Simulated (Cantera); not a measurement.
A perfectly stirred reactor is fed with 6.12 % C2H4, 19.8 % O2, 74.1 % N2, equivalence ratio 0.93, at 7.20 atm; it is adiabatic with a 375 K inlet, and is followed from long to short residence time, starting on the burning branch (τ in s: 0.4, 0.15, 0.057, 0.021, 0.008, 0.003, 0.0011, 0.00043, 0.00016, 6e-05, 2.3e-05).

Model: GRI-Mech 3.0 (53 species, 325 reactions), integrated in Cantera. GRI-Mech 3.0 was tuned for natural gas; its chemistry of ethylene as a main component is partial and can be far from experiment.

Q: Predict: blow-out, bracketed by the residence times tried; x(C2H4) at τ = 0.400 s; x(O2) at τ = 0.400 s; x(CH3) at τ = 0.400 s; x(HO2) at τ = 0.400 s; x(C2H2) at τ = 0.400 s; x(C2H4) at τ = 3.00 ms; x(O2) at τ = 3.00 ms; x(CH3) at τ = 3.00 ms; x(HO2) at τ = 3.00 ms; x(C2H2) at τ = 3.00 ms.

A: 
```
Item                                                                               Value
------------------------------------------------  --------------------------------------
blow-out, bracketed by the residence times tried  burning at 23.0 µs, the shortest tried
x(C2H4) at τ = 0.400 s                                                           5.51e-8
x(O2) at τ = 0.400 s                                                              0.0151
x(CH3) at τ = 0.400 s                                                            9.46e-9
x(HO2) at τ = 0.400 s                                                            2.80e-6
x(C2H2) at τ = 0.400 s                                                           8.64e-8
x(C2H4) at τ = 3.00 ms                                                           6.02e-6
x(O2) at τ = 3.00 ms                                                              0.0181
x(CH3) at τ = 3.00 ms                                                            1.02e-6
x(HO2) at τ = 3.00 ms                                                            3.74e-6
x(C2H2) at τ = 3.00 ms                                                           7.63e-6
```
